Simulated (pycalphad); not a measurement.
All values are pycalphad results on the COST 507 light-alloy database (1999) (1 atm), not direct measurements. The database dates from 1999; later assessments differ in places, in temperatures and in the compounds included. Amounts are mole fractions of atoms.

Q: Give the equilibrium state of Mg-16.08Si-11.94Cu (wt.%) at 277 °C.

A: 
```
T = 550.00 K, P = 101325 Pa, N = 1 mol of atoms
G = -29617 J/mol, H = -5211 J/mol, S = 44.37 J/(mol K)  (SER reference)
chemical potentials (J/mol): Mg -20161, Si -72514, Cu -47966
phase             fraction      x(Mg)      x(Si)      x(Cu)
MG2SI               0.4614     0.6667     0.3333       none
HCP_A3              0.3871     1.0000   2.07e-09   2.15e-05
CUMG2               0.1515     0.6667       none     0.3333
```

Q: Give the equilibrium state of Mg-16.08Si-11.94Cu (wt.%) at 827 °C.

A: liquid, fraction 0.749, with 9.6 Si, 15.7 Cu wt.%; MG2SI, fraction 0.251, with 36.6 Si, no Cu wt.%.

Database names, with the compositions (at.%) that they take in these runs: MG2SI: Mg 67 Si 33; CUMG2: Mg 67 Cu 33. HCP_A3 is hcp. An entry "none" or "no" means that the model of the phase leaves that element out.
